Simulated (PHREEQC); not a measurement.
Part of a PHREEQC output (ion-association model, wateq4f.dat) (species under 1e-09 mol/kgw left out):

```
Initial solution 1.

-----------------------------Solution composition------------------------------

	Elements           Molality       Moles

	Cl                5.700e-05   5.700e-05
	Cu(2)             2.400e-01   2.400e-01
	K                 5.700e-05   5.700e-05
	S(6)              2.402e-01   2.402e-01

----------------------------Description of solution----------------------------

                                       pH  =   4.023      Charge balance
                                       pe  =   4.000
                        Activity of water  =   0.994
                 Ionic strength (mol/kgw)  =   4.486e-01
                       Mass of water (kg)  =   1.000e+00
                 Total alkalinity (eq/kg)  =  -4.200e-04
                       Temperature (°C)  =  25.00
                  Electrical balance (eq)  =  -3.166e-10
 Percent error, 100*(Cat-|An|)/(Cat+|An|)  =  -0.00
                               Iterations  =  16
                                  Total H  = 1.110129e+02
                                  Total O  = 5.646709e+01

----------------------------Distribution of species----------------------------

                                               Log       Log       Log    mole V
   Species          Molality    Activity  Molality  Activity     Gamma  cm³/mol

   H+              1.236e-04   9.490e-05    -3.908    -4.023    -0.115      0.00
   H2O             5.551e+01   9.940e-01     1.744    -0.003     0.000     18.07
Cl            5.700e-05
   Cl-             5.293e-05   3.447e-05    -4.276    -4.463    -0.186     (0)
   CuCl+           4.073e-06   2.680e-06    -5.390    -5.572    -0.182     (0)
Cu(2)         2.400e-01
   CuSO4           1.278e-01   1.417e-01    -0.893    -0.848     0.045     (0)
   Cu+2            1.121e-01   2.889e-02    -0.950    -1.539    -0.589     (0)
   Cu2(OH)2+2      1.402e-05   4.007e-06    -4.853    -5.397    -0.544     (0)
   CuOH+           4.598e-06   3.026e-06    -5.337    -5.519    -0.182     (0)
   CuCl+           4.073e-06   2.680e-06    -5.390    -5.572    -0.182     (0)
   Cu(OH)2         5.973e-08   6.623e-08    -7.224    -7.179     0.045     (0)
K             5.700e-05
   K+              4.924e-05   3.207e-05    -4.308    -4.494    -0.186     (0)
   KSO4-           7.757e-06   5.415e-06    -5.110    -5.266    -0.156     (0)
S(6)          2.402e-01
   CuSO4           1.278e-01   1.417e-01    -0.893    -0.848     0.045     (0)
   SO4-2           1.120e-01   2.403e-02    -0.951    -1.619    -0.669     (0)
   HSO4-           3.292e-04   2.217e-04    -3.483    -3.654    -0.172     (0)
   KSO4-           7.757e-06   5.415e-06    -5.110    -5.266    -0.156     (0)

------------------------------Saturation indices-------------------------------

  Phase               SI** log IAP   log K(298 K,   1 atm)

  Antlerite         1.55      9.84    8.29  Cu3(OH)4SO4
  Atacamite        -2.82      4.52    7.34  Cu2(OH)3Cl
  Brochantite       1.00     16.34   15.34  Cu4(OH)6SO4
  Chalcanthite     -0.53     -3.17   -2.64  CuSO4:5H2O
  Cu(OH)2          -2.14      6.50    8.64  Cu(OH)2
  CuOCuSO4         -8.18      3.35   11.53  CuO:CuSO4
  CuSO4            -6.17     -3.16    3.01  CuSO4
  H2(g)           -16.05    -19.20   -3.15  H2
  H2O(g)           -1.51     -0.00    1.51  H2O
  Langite          -0.45     16.34   16.79  Cu4(OH)6SO4:H2O
  Melanothallite  -14.19    -10.46    3.73  CuCl2
  O2(g)           -51.10    -53.99   -2.89  O2
  Tenorite         -1.12      6.50    7.62  CuO

**For a gas, SI = log10(fugacity). Fugacity = pressure * phi / 1 atm.
  For ideal gases, phi = 1.
```

What share of the Cl does its main species hold, and what mean charge does dissolved Cl carry?

Cl- holds 93 % of the Cl; over all its species the charge per Cl is -0.86.

Precipitation was switched off in this run. Saturation is exceeded, for instance for Antlerite, Brochantite; the values hold only as long as no solid forms. Rows of some solids may be left out of the saturation table. The pe isn't typed and stays at its default of 4, so the indices of metals, sulfur and redox gases mean little.
